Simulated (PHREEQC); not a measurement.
A solution holds 0.415 mol MgCl2, 0.047 mol KCl and 0.038 mol NaCl per kg of water, at 25 °C. Closed to the air; pH follows from the charge balance.

The numbers come from PHREEQC with the Pitzer model, pitzer.dat.

Problem. Give the saturation index SI = log(IAP/K) of Halite (NaCl), Sylvite (KCl), Brucite (Mg(OH)2), before anything precipitates. Which could form?

Solution. Halite -3.38; Sylvite -2.67; Brucite -5.36. All of them are undersaturated.
